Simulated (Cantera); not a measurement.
Source: NASA polynomial tables (part measured, part estimated), evaluated in Cantera. Values are per mole of reaction as written; species without (g) are pure solids or liquids, kept so even where they would boil at 1 bar. NbO: taken at fixed stoichiometry.

Question: Between 600 and 2400 K, where is each reaction favourable under standard conditions?
- NbO2(g) + N2(g) = Nb + 2 NO(g)
- N(g) + NbO = NO(g) + Nb

Answer: 
- NbO2(g) + N2(g) = Nb + 2 NO(g): ΔG° is 385 kJ at 600 K and 374 kJ at 2400 K; it stays positive (K < 1). ΔH° is 404 kJ and ΔS° 12 J/K at 2400 K.
- N(g) + NbO = NO(g) + Nb: ΔG° is 11 kJ at 600 K and -40 kJ at 2400 K; it changes sign between 800 and 1000 K. ΔH° is -69 kJ and ΔS° -12 J/K at 2400 K.
